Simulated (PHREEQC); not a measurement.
Part of a PHREEQC output (ion-association model, phreeqc.dat) (species under 1e-09 mol/kgw left out):

```
Initial solution 1.

-----------------------------Solution composition------------------------------

	Elements           Molality       Moles

	Al                1.208e-03   1.208e-03
	Ca                7.385e-04   7.385e-04
	Cl                3.300e-02   3.300e-02
	K                 4.782e-03   4.782e-03
	Li                4.035e-05   4.035e-05
	Mg                1.950e-03   1.950e-03
	Mn(2)             2.730e-05   2.730e-05
	Na                8.526e-02   8.526e-02
	S(6)              3.248e-02   3.248e-02

----------------------------Description of solution----------------------------

                                       pH  =   3.500
                                       pe  =   8.500
    Specific Conductance (µS/cm,  70°C)  = 18714
                        Density (g/cm³)  =   0.98303
                               Volume (L)  =   1.02393
                        Activity of water  =   0.997
                 Ionic strength (mol/kgw)  =   1.137e-01
                       Mass of water (kg)  =   1.000e+00
                 Total alkalinity (eq/kg)  =  -1.356e-03
                       Temperature (°C)  =  70.00
                  Electrical balance (eq)  =   2.531e-03
 Percent error, 100*(Cat-|An|)/(Cat+|An|)  =   1.44
                               Iterations  =   7
                                  Total H  = 1.110138e+02
                                  Total O  = 5.563616e+01

----------------------------Distribution of species----------------------------

                                               Log       Log       Log    mole V
   Species          Molality    Activity  Molality  Activity     Gamma  cm³/mol

   H+              3.919e-04   3.162e-04    -3.407    -3.500    -0.093      0.00
   H2O             5.551e+01   9.974e-01     1.744    -0.001     0.000     18.43
Al            1.208e-03
   AlSO4+          8.312e-04   6.238e-04    -3.080    -3.205    -0.125     (0)
   Al(SO4)2-       2.483e-04   1.864e-04    -3.605    -3.730    -0.125     (0)
   Al+3            1.039e-04   1.508e-05    -3.983    -4.822    -0.838    -44.04
   AlOH+2          2.017e-05   6.882e-06    -4.695    -5.162    -0.467    -28.75
   Al(OH)2+        4.563e-06   3.488e-06    -5.341    -5.457    -0.117     (0)
   AlHSO4+2        9.994e-08   3.258e-08    -7.000    -7.487    -0.487     (0)
   Al(OH)3         1.805e-08   1.852e-08    -7.744    -7.732     0.011     (0)
Ca            7.385e-04
   Ca+2            4.514e-04   1.559e-04    -3.345    -3.807    -0.462    -17.50
   CaSO4           2.853e-04   2.929e-04    -3.545    -3.533     0.011      8.53
   CaHSO4+         1.858e-06   1.404e-06    -5.731    -5.853    -0.122     (0)
Cl            3.300e-02
   Cl-             3.300e-02   2.439e-02    -1.481    -1.613    -0.131     18.19
   MnCl+           6.150e-07   4.664e-07    -6.211    -6.331    -0.120      1.38
   MnCl2           4.837e-09   4.965e-09    -8.315    -8.304     0.011     52.32
K             4.782e-03
   K+              4.326e-03   3.185e-03    -2.364    -2.497    -0.133     10.17
   KSO4-           4.563e-04   3.488e-04    -3.341    -3.457    -0.117     34.54
Li            4.035e-05
   Li+             3.899e-05   3.012e-05    -4.409    -4.521    -0.112     -1.98
   LiSO4-          1.366e-06   1.036e-06    -5.865    -5.985    -0.120     (0)
Mg            1.950e-03
   MgSO4           1.249e-03   1.283e-03    -2.903    -2.892     0.011      6.87
   Mg+2            7.002e-04   2.537e-04    -3.155    -3.596    -0.441    -22.57
Mn(2)         2.730e-05
   MnSO4           1.351e-05   1.387e-05    -4.869    -4.858     0.011     10.44
   Mn+2            1.317e-05   4.695e-06    -4.880    -5.328    -0.448    -18.43
   MnCl+           6.150e-07   4.664e-07    -6.211    -6.331    -0.120      1.38
   MnCl2           4.837e-09   4.965e-09    -8.315    -8.304     0.011     52.32
Na            8.526e-02
   Na+             8.117e-02   6.167e-02    -1.091    -1.210    -0.119      0.31
   NaSO4-          4.082e-03   3.120e-03    -2.389    -2.506    -0.117     13.54
S(6)          3.248e-02
   SO4-2           2.407e-02   7.879e-03    -1.619    -2.104    -0.485     17.40
   NaSO4-          4.082e-03   3.120e-03    -2.389    -2.506    -0.117     13.54
   MgSO4           1.249e-03   1.283e-03    -2.903    -2.892     0.011      6.87
   HSO4-           9.912e-04   7.489e-04    -3.004    -3.126    -0.122     41.80
   AlSO4+          8.312e-04   6.238e-04    -3.080    -3.205    -0.125     (0)
   KSO4-           4.563e-04   3.488e-04    -3.341    -3.457    -0.117     34.54
   CaSO4           2.853e-04   2.929e-04    -3.545    -3.533     0.011      8.53
   Al(SO4)2-       2.483e-04   1.864e-04    -3.605    -3.730    -0.125     (0)
   MnSO4           1.351e-05   1.387e-05    -4.869    -4.858     0.011     10.44
   CaHSO4+         1.858e-06   1.404e-06    -5.731    -5.853    -0.122     (0)
   LiSO4-          1.366e-06   1.036e-06    -5.865    -5.985    -0.120     (0)
   AlHSO4+2        9.994e-08   3.258e-08    -7.000    -7.487    -0.487     (0)

------------------------------Saturation indices-------------------------------

  Phase               SI** log IAP   log K(343 K,   1 atm)

  Al(OH)3(a)       -2.58      5.68    8.25  Al(OH)3
  Alunite           6.05     -0.18   -6.23  KAl3(SO4)2(OH)6
  Gibbsite         -0.24      5.68    5.92  Al(OH)3
  Gypsum           -1.22     -5.91   -4.69  CaSO4:2H2O
  H2(g)           -24.18    -27.32   -3.14  H2
  H2O(g)           -0.52     -0.00    0.51  H2O
  Halite           -4.42     -2.82    1.60  NaCl
  Hausmannite     -22.35     29.01   51.36  Mn3O4
  Manganite       -11.67     13.67   25.34  MnOOH
  O2(g)           -22.04    -25.13   -3.09  O2
  Pyrochroite     -13.53      1.67   15.20  Mn(OH)2
  Pyrolusite       -9.45     25.67   35.12  MnO2:H2O
  Sylvite          -5.21     -4.11    1.10  KCl

**For a gas, SI = log10(fugacity). Fugacity = pressure * phi / 1 atm.
  For ideal gases, phi = 1.
```

Problem. What share of the Ca does its main species hold, and what mean charge does dissolved Ca carry?

Solution. Ca+2 holds 61 % of the Ca; over all its species the charge per Ca is 1.22.

No solid was allowed to form. At this temperature some constants are extrapolated from 25 °C, and those without enthalpy data are left unchanged. Rows of some solids may be left out of the saturation table. Solids whose constants lack an enthalpy keep their 25 °C log K in the table.
